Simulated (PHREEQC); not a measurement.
Buffer: an equilibrium model

Consider water at 20 °C with 0.38 mol KH2PO4, 0.00036 mol Na2B4O7 and 0.17 mol KCl per kg of water. It is in equilibrium with CO2 at log p = -3.4 (atm). Otherwise closed; pH follows from the charge balance.

Model: ion-association model, wateq4f.dat, run in PHREEQC.

Each row changes one thing in this solution. No solid was allowed to form.

```
case                              pH  ionic strength (mol/kgw)  HPO4-2 (mol/kgw)  H3PO4 (mol/kgw)  KHPO4- (mol/kgw)  NaHPO4- (mol/kgw)  SI of Nahcolite (NaHCO3)  SI of Natron (Na2CO3:10H2O)
------------------------------  ----  ------------------------  ----------------  ---------------  ----------------  -----------------  ------------------------  ---------------------------
as made                         4.37                     0.552           0.00175          0.00134          0.000366            5.32e-7                     -9.52                       -17.99
KCl left out                    4.42                     0.382           0.00177          0.00129          0.000293            6.00e-7                     -9.47                       -17.86
0.068 mol/kgw HNO3 added        2.62                     0.554           2.58e-5           0.0641           5.39e-6            7.85e-9                    -11.28                       -21.50
temperature from 20 to 5 °C     4.37                     0.552           0.00156          0.00112          0.000336            4.88e-7                     -9.29                       -17.45
KCl from 0.17 to 0.034 mol/kgw  4.41                     0.416           0.00177          0.00130          0.000309            5.84e-7                     -9.48                       -17.89
0.19 mol/kgw H2SO4 added        1.50                     0.627           6.91e-7            0.274           1.26e-7           1.88e-10                    -12.43                       -23.81
temperature from 20 to 85 °C    4.37                     0.553           0.00276          0.00245          0.000469            6.86e-7                    -10.54                       -20.40
diluted 100-fold with water     4.93                   0.00554           2.46e-5          5.64e-6           1.93e-7           2.53e-10                    -10.84                       -20.55
0.023 mol/kgw Cs2CO3 added      5.76                     0.628            0.0391          4.75e-5           0.00767            1.13e-5                     -8.14                       -15.23
```

Complexes and solids missing from the database can't appear. H3PO4, which wateq4f.dat lacks, is added to it with the constant of phreeqc.dat. Away from 25 °C the constants follow the database's enthalpies or fits; those with neither stay at their 25 °C values.
